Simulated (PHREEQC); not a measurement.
Synthetic water in mg/kgw, 30 °C, pH 6.72: Na 1640; K 368; Ca 90.1; Mg 314; Cl 3760; S(6) as SO4 289; Alkalinity as HCO3 0.697; Sr 66.4; Li 0.554.

Valence states are taken as typed.

The numbers come from PHREEQC with the Pitzer model, pitzer.dat.

Each row changes one thing in this solution. No solid was allowed to form.

```csv
case,HCO3- (mol/kgw),CO2 (mol/kgw),MgOH+ (mol/kgw),HSO4- (mol/kgw),MgCO3 (mol/kgw),CO3-2 (mol/kgw),SI of Celestite (SrSO4),SI of Gypsum (CaSO4:2H2O)
as made,1.15e-5,3.57e-6,6.35e-8,1.99e-8,9.93e-9,9.37e-9,-0.05,-1.67
temperature from 30 to 15 °C at the same typed pH,1.16e-5,?,1.71e-8,1.35e-8,6.16e-9,?,-0.10,-1.64
Ca from 90.1 to 45 mg/kgw,1.15e-5,3.57e-6,6.37e-8,2.03e-8,9.98e-9,?,?,-1.96
pH from 6.72 to 7.72 at the same alkalinity,9.41e-6,2.93e-7,6.35e-7,1.99e-9,8.14e-8,7.69e-8,-0.05,-1.67
pH from 6.72 to 7.22 at the same alkalinity,1.08e-5,1.07e-6,2.01e-7,6.31e-9,2.97e-8,2.80e-8,-0.05,-1.67
```

Problem. Fill in the missing entries.

Solution. 
- temperature from 30 to 15 °C at the same typed pH, CO2 (mol/kgw): 4.52e-6
- temperature from 30 to 15 °C at the same typed pH, CO3-2 (mol/kgw): 6.80e-9
- Ca from 90.1 to 45 mg/kgw, CO3-2 (mol/kgw): 9.26e-9
- Ca from 90.1 to 45 mg/kgw, SI of Celestite (SrSO4): -0.04

Complexes and solids missing from the database can't appear.
